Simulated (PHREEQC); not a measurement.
0.84 mol of Pyrite (FeS2) reacts with 1 kg of water at 25 °C by the database's rate law, with log area 0.7 (m² per mol), exponents 0.67, 0.5 (O2) and -0.11 (H+). O2 is buffered at 0.21 atm. No CO2 enters from the air. The run lets Goethite precipitate or redissolve, and no other solid.

All values are PHREEQC results (ion-association model, phreeqc.dat), not measurements.

Predict pH, dissolved Fe (mol/kgw), dissolved S (mol/kgw) at time (s) = 2790000, 7000000, 1.76e7, 7.00e7.


```tsv
time (s)	pH	dissolved Fe (mol/kgw)	dissolved S (mol/kgw)
2790000	2.15	1.07e-6	0.00466
7000000	1.84	1.47e-5	0.0107
1.76e7	1.54	0.000188	0.0248
7.00e7	1.13	0.00627	0.0861
```

Complexes and solids missing from the database can't appear.
